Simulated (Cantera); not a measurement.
An adiabatic, constant-pressure homogeneous reactor starts with C2H4 : O2 : N2 = 1 : 2 : 7.52 (molar parts), at 1298 K and 1000000 Pa.

Cantera simulation using GRI-Mech 3.0 (53 species, 325 reactions); the numbers are that mechanism's predictions, not measurements. GRI-Mech 3.0 was tuned for natural gas; its chemistry of ethylene as a main component is partial and can be far from experiment.

Predict: time of steepest temperature rise; temperature at 3.00 s; equilibrium temperature; x(O2) at 3.00 s; x(NO) at 3.00 s; x(CO) at 3.00 s.


```
Property                                                               Value
---------------------------------  -----------------------------------------
time of steepest temperature rise                                    98.3 µs
temperature at 3.00 s                                                 2902 K
equilibrium temperature                                               2902 K
x(O2) at 3.00 s                    0.000634 (gas-phase equilibrium 0.000634)
x(NO) at 3.00 s                      0.00211 (gas-phase equilibrium 0.00211)
x(CO) at 3.00 s                          0.128 (gas-phase equilibrium 0.128)
```
